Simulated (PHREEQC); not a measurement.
Part of a PHREEQC output (ion-association model, phreeqc.dat) (species under 1e-09 mol/kgw left out):

```
Initial solution 1.

-----------------------------Solution composition------------------------------

	Elements           Molality       Moles

	Cu(2)             1.170e-01   1.170e-01
	S(6)              1.170e-01   1.170e-01

----------------------------Description of solution----------------------------

                                       pH  =   4.500      Charge balance
                                       pe  =   4.000
    Specific Conductance (µS/cm,  25°C)  = 9653
                        Density (g/cm³)  =   1.01546
                               Volume (L)  =   1.00317
                        Activity of water  =   0.997
                 Ionic strength (mol/kgw)  =   2.366e-01
                       Mass of water (kg)  =   1.000e+00
                 Total alkalinity (eq/kg)  =   1.750e-12
                       Temperature (°C)  =  25.00
                  Electrical balance (eq)  =  -2.131e-10
 Percent error, 100*(Cat-|An|)/(Cat+|An|)  =  -0.00
                               Iterations  =  11
                                  Total H  = 1.110126e+02
                                  Total O  = 5.597432e+01

----------------------------Distribution of species----------------------------

                                               Log       Log       Log    mole V
   Species          Molality    Activity  Molality  Activity     Gamma  cm³/mol

   H+              3.993e-05   3.159e-05    -4.399    -4.500    -0.102      0.00
   H2O             5.551e+01   9.970e-01     1.744    -0.001     0.000     18.07
Cu(2)         1.170e-01
   Cu+2            5.909e-02   1.840e-02    -1.228    -1.735    -0.507    -25.70
   CuSO4           5.780e-02   6.104e-02    -1.238    -1.214     0.024     13.09
   Cu2(OH)2+2      4.919e-05   1.476e-05    -4.308    -4.831    -0.523     (0)
   CuOH+           8.230e-06   5.808e-06    -5.085    -5.236    -0.151     (0)
   Cu(OH)2         3.627e-07   3.830e-07    -6.440    -6.417     0.024     (0)
S(6)          1.170e-01
   SO4-2           5.913e-02   1.624e-02    -1.228    -1.789    -0.561     16.23
   CuSO4           5.780e-02   6.104e-02    -1.238    -1.214     0.024     13.09
   HSO4-           6.741e-05   4.989e-05    -4.171    -4.302    -0.131     40.69

------------------------------Saturation indices-------------------------------

  Phase               SI** log IAP   log K(298 K,   1 atm)

  H2(g)           -17.05    -20.15   -3.10  H2
  H2O(g)           -1.50     -0.00    1.50  H2O
  O2(g)           -49.19    -52.08   -2.89  O2

**For a gas, SI = log10(fugacity). Fugacity = pressure * phi / 1 atm.
  For ideal gases, phi = 1.
```

Q: What share of the Cu does its main species hold, and what mean charge does dissolved Cu carry?

A: Cu+2 holds 51 % of the Cu; over all its species the charge per Cu is 1.01.

No solid was allowed to form. Rows of some solids may be left out of the saturation table. The pe isn't typed and stays at its default of 4, so the indices of metals, sulfur and redox gases mean little.
